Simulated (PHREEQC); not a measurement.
2.4 mol of Pyrite (FeS2) reacts with 1 kg of water at 25 °C by the database's rate law, with log area -0.2 (m² per mol), exponents 0.67, 0.5 (O2) and -0.11 (H+). O2 is buffered at 0.21 atm. No CO2 enters from the air. Nothing may precipitate in this run.

The numbers come from PHREEQC with the ion-association model, phreeqc.dat.

Problem. Predict pH, dissolved Fe (mol/kgw) at time (s) = 31700, 126000, 502000, 3170000, 5020000.

Solution. 
```tsv
time (s)	pH	dissolved Fe (mol/kgw)
31700	4.33	1.67e-5
126000	3.82	5.83e-5
502000	3.37	0.000205
3170000	2.88	0.00112
5020000	2.75	0.00172
```

Along this series the solution becomes supersaturated in solids that the run did not let form, among them Fe(OH)3(a). Species that the database lacks are ignored.
